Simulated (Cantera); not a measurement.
A Cantera script and what it prints.

```python
import numpy as np
import cantera as ct

gas_names = """
    O3 OH O H2O2
""".split()
cond_names = """
    MgO2H2(s) MgO(s) MgO(L)
""".split()


# ... load() reads the species with a 1 bar reference pressure and builds the phases ...
species = {s.name: s for s in load("nasa_gas.yaml", gas_names) + load("nasa_condensed.yaml", cond_names)}
# Each term lists the table entries of one substance; the one whose range holds T is used.
reactions = {
    '3 Mg(OH)2 + O3(g) = 3 MgO + 6 OH(g)':
        [(-3, ['MgO2H2(s)']), (-1, ['O3']), (3, ['MgO(s)', 'MgO(L)']), (6, ['OH'])],
    'O(g) + Mg(OH)2 = MgO + H2O2(g)':
        [(-1, ['O']), (-1, ['MgO2H2(s)']), (1, ['MgO(s)', 'MgO(L)']), (1, ['H2O2'])],
}


def pick(names, T):
    return next(species[n] for n in names if species[n].thermo.min_temp <= T <= species[n].thermo.max_temp)


results = []
for label, terms in reactions.items():
    print(label)
    print("     T/K   dH/kJ  dS/(J/K)   dG/kJ   log10 K")
    for T in [300, 400, 500, 600, 700, 800, 900, 1000]:
        used = [(nu, pick(names, T)) for nu, names in terms]
        dH = sum(nu * s.thermo.h(T) for nu, s in used) / 1e6
        dS = sum(nu * s.thermo.s(T) for nu, s in used) / 1e3
        dG = dH - T * dS / 1e3
        logK = -dG * 1e6 / (ct.gas_constant * T * np.log(10))
        results.append((label, T, dH, dS, dG, logK, [s.name for _, s in used]))
        print(f"{T:8g} {dH:8.1f} {dS:8.1f} {dG:8.1f} {logK:8.2f}")
```

Output:

```
3 Mg(OH)2 + O3(g) = 3 MgO + 6 OH(g)
     T/K   dH/kJ  dS/(J/K)   dG/kJ   log10 K
     300   1064.6    754.6    838.2  -145.95
     400   1064.8    755.3    762.7   -99.59
     500   1062.4    750.0    687.4   -71.81
     600   1058.4    742.8    612.7   -53.34
     700   1053.6    735.4    538.8   -40.21
     800   1048.2    728.2    465.6   -30.40
     900   1042.3    721.3    393.2   -22.82
    1000   1036.1    714.8    321.4   -16.79
O(g) + Mg(OH)2 = MgO + H2O2(g)
     T/K   dH/kJ  dS/(J/K)   dG/kJ   log10 K
     300    -62.1     37.0    -73.2    12.74
     400    -64.3     30.7    -76.6    10.00
     500    -66.8     25.1    -79.4     8.29
     600    -69.3     20.5    -81.6     7.11
     700    -71.7     16.8    -83.5     6.23
     800    -74.1     13.6    -85.0     5.55
     900    -76.4     10.9    -86.2     5.00
    1000    -78.7      8.6    -87.2     4.56
```

Standard-state values (1 bar) from the NASA 1993 polynomials, evaluated with Cantera. Condensed species are held in their standard states even where they would react or evaporate.
